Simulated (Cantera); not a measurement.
Cantera run:

```python
import numpy as np
import cantera as ct

gas_names = """
    CrO3 NO O3 NO2
""".split()
cond_names = """
    CrN(s) Cr2N(s)
""".split()


# ... load() reads the species with a 1 bar reference pressure and builds the phases ...
species = {s.name: s for s in load("nasa_gas.yaml", gas_names) + load("nasa_condensed.yaml", cond_names)}
# Each term lists the table entries of one substance; the one whose range holds T is used.
reactions = {
    '3 CrO3(g) + 3 NO(g) = 4 O3(g) + 3 CrN':
        [(-3, ['CrO3']), (-3, ['NO']), (4, ['O3']), (3, ['CrN(s)'])],
    'Cr2N + 7 NO2(g) = 8 NO(g) + 2 CrO3(g)':
        [(-1, ['Cr2N(s)']), (-7, ['NO2']), (8, ['NO']), (2, ['CrO3'])],
}


def pick(names, T):
    return next(species[n] for n in names if species[n].thermo.min_temp <= T <= species[n].thermo.max_temp)


results = []
for label, terms in reactions.items():
    print(label)
    print("     T/K   dH/kJ  dS/(J/K)   dG/kJ   log10 K")
    for T in [300, 375, 525, 675, 825, 975, 1125, 1275, 1425, 1575, 1725, 1875]:
        used = [(nu, pick(names, T)) for nu, names in terms]
        dH = sum(nu * s.thermo.h(T) for nu, s in used) / 1e6
        dS = sum(nu * s.thermo.s(T) for nu, s in used) / 1e3
        dG = dH - T * dS / 1e3
        logK = -dG * 1e6 / (ct.gas_constant * T * np.log(10))
        results.append((label, T, dH, dS, dG, logK, [s.name for _, s in used]))
        print(f"{T:8g} {dH:8.1f} {dS:8.1f} {dG:8.1f} {logK:8.2f}")
```

Result:

```
3 CrO3(g) + 3 NO(g) = 4 O3(g) + 3 CrN
     T/K   dH/kJ  dS/(J/K)   dG/kJ   log10 K
     300    820.2   -362.8    929.1  -161.77
     375    823.8   -352.2    955.9  -133.14
     525    829.9   -338.4   1007.6  -100.25
     675    836.0   -328.3   1057.6   -81.84
     825    842.3   -319.8   1106.2   -70.04
     975    848.7   -312.7   1153.6   -61.80
    1125    855.3   -306.4   1200.0   -55.72
    1275    861.6   -301.1   1245.6   -51.03
    1425    868.6   -296.0   1290.3   -47.30
    1575    876.6   -290.6   1334.3   -44.25
    1725    886.3   -284.8   1377.5   -41.71
    1875    897.9   -278.3   1419.8   -39.55
Cr2N + 7 NO2(g) = 8 NO(g) + 2 CrO3(g)
     T/K   dH/kJ  dS/(J/K)   dG/kJ   log10 K
     300     30.6    472.4   -111.1    19.34
     375     32.1    476.8   -146.7    20.44
     525     32.9    478.7   -218.5    21.74
     675     31.5    476.5   -290.1    22.45
     825     28.6    472.6   -361.3    22.88
     975     24.5    468.1   -431.9    23.14
    1125     19.5    463.3   -501.7    23.30
    1275     13.6    458.4   -570.9    23.39
    1425      6.9    453.4   -639.2    23.43
    1575     -0.6    448.5   -706.9    23.44
    1725     -8.8    443.5   -773.8    23.43
    1875    -17.9    438.4   -839.9    23.40
```

Standard-state values (1 bar) from the NASA 1993 polynomials, evaluated with Cantera. Condensed species are held in their standard states even where they would react or evaporate.
